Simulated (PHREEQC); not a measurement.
PHREEQC input (ion-association model, phreeqc.dat):

```
SOLUTION 1
  temp 25
  units mmol/kgw
  pH 7 charge
  N(5) 1.8
  Cl 40
  Ca 16
  Mg 4
END
```

Output:

```
Initial solution 1.

-----------------------------Solution composition------------------------------

	Elements           Molality       Moles

	Ca                1.600e-02   1.600e-02
	Cl                4.000e-02   4.000e-02
	Mg                4.000e-03   4.000e-03
	N(5)              1.800e-03   1.800e-03

----------------------------Description of solution----------------------------

                                       pH  =   2.818      Charge balance
                                       pe  =   4.000
    Specific Conductance (µS/cm,  25°C)  = 4996
                        Density (g/cm³)  =   0.99889
                               Volume (L)  =   1.00338
                        Activity of water  =   0.999
                 Ionic strength (mol/kgw)  =   6.180e-02
                       Mass of water (kg)  =   1.000e+00
                 Total alkalinity (eq/kg)  =  -1.800e-03
                       Temperature (°C)  =  25.00
                  Electrical balance (eq)  =   9.610e-14
 Percent error, 100*(Cat-|An|)/(Cat+|An|)  =   0.00
                               Iterations  =   6
                                  Total H  = 1.110142e+02
                                  Total O  = 5.551162e+01

----------------------------Distribution of species----------------------------

                                               Log       Log       Log    mole V
   Species          Molality    Activity  Molality  Activity     Gamma  cm³/mol

   H+              1.800e-03   1.521e-03    -2.745    -2.818    -0.073      0.00
   OH-             8.341e-12   6.646e-12   -11.079   -11.177    -0.099     -3.84
   H2O             5.551e+01   9.989e-01     1.744    -0.000     0.000     18.07
Ca            1.600e-02
   Ca+2            1.600e-02   7.148e-03    -1.796    -2.146    -0.350    -17.57
   CaOH+           9.630e-13   7.790e-13   -12.016   -12.108    -0.092     (0)
Cl            4.000e-02
   Cl-             4.000e-02   3.201e-02    -1.398    -1.495    -0.097     18.28
H(0)          3.230e-17
   H2              1.615e-17   1.638e-17   -16.792   -16.786     0.006     28.61
Mg            4.000e-03
   Mg+2            4.000e-03   1.838e-03    -2.398    -2.736    -0.338    -21.26
   MgOH+           5.304e-12   4.383e-12   -11.275   -11.358    -0.083     (0)
N(5)          1.800e-03
   NO3-            1.800e-03   1.424e-03    -2.745    -2.847    -0.102     29.70
O(0)          0.000e+00
   O2              0.000e+00   0.000e+00   -58.816   -58.810     0.006     30.40

------------------------------Saturation indices-------------------------------

  Phase               SI** log IAP   log K(298 K,   1 atm)

  H2(g)           -13.68    -16.79   -3.10  H2
  H2O(g)           -1.50     -0.00    1.50  H2O
  O2(g)           -55.92    -58.81   -2.89  O2

**For a gas, SI = log10(fugacity). Fugacity = pressure * phi / 1 atm.
  For ideal gases, phi = 1.
```

Precipitation was switched off in this run. Species that the database lacks are ignored. Rows of some solids may be left out of the saturation table. The pe isn't typed and stays at its default of 4, so the indices of metals, sulfur and redox gases mean little.
